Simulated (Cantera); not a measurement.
An isothermal, constant-pressure homogeneous reactor starts with 1.24 % CH₄, 95.6 % H₂, 2.77 % CO₂, 0.411 % N₂, at 2775 K and 14000 Pa.

Cantera simulation using GRI-Mech 3.0 (53 species, 325 reactions); the numbers are that mechanism's predictions, not measurements.

One state of this run: x CH₄ = 2.10e-10; x H₂ = 0.812; x CO₂ = 8.56e-5; x H = 0.134; x O = 6.20e-5; x CH₂ = 1.65e-10; x O₂ = 4.04e-7. x: mole fraction; the columns are a selection and need not sum to one.

### Question
Which value of t (s) does it belong to?
A. 7.00e-6
B. 0.000104
C. 0.000399
D. 0.00592

### Answer
D, 0.00592
